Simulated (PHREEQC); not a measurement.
H2SO4 is added in steps, without added water, to 1 kg of water holding 0.00096 mol/kgw H4SiO4, at 50 °C. Oxygen is held at 0.21 atm. No CO2 enters from the air. Nothing may precipitate in this run.

Base run: PHREEQC, ion-association model, wateq4f.dat. Each further column changes one thing. The table gives pH.

```
H2SO4 added (mol)  base  temperature from 50 to 25 °C  0.00023 mol/kgw TMAH added  temperature from 50 to 80 °C  solids may form
-----------------  ----  ----------------------------  --------------------------  ----------------------------  ---------------
0                  6.23                          6.41                        8.89                          6.05             6.23
0.00024            3.35                          3.34                        3.63                          3.36             3.35
0.00054            3.01                          3.00                         [?]                           [?]             3.01
0.00078            2.87                          2.85                        2.94                          2.90             2.87
0.00108            2.74                          2.72                        2.79                           [?]             2.74
0.00132            2.66                          2.64                        2.70                          2.70             2.66
0.00162            2.58                          2.56                        2.61                          2.62             2.58
0.00186            2.53                          2.50                        2.56                          2.57             2.53
0.00216            2.47                          2.45                        2.50                           [?]             2.47
0.0024             2.43                          2.40                        2.45                           [?]             2.43
```

Problem. Some entries are withheld; supply them.

Solution. 
- 0.00054, 0.00023 mol/kgw TMAH added: 3.12
- 0.00054, temperature from 50 to 80 °C: 3.04
- 0.00108, temperature from 50 to 80 °C: 2.78
- 0.00216, temperature from 50 to 80 °C: 2.52
- 0.0024, temperature from 50 to 80 °C: 2.48

Away from 25 °C the constants follow the database's enthalpies or fits; those with neither stay at their 25 °C values.  (CH3)4N+ isn't in the database: it is added as a free cation with an ion size of 4 Å. Solids allowed in the column 'solids may form': SiO2(a).
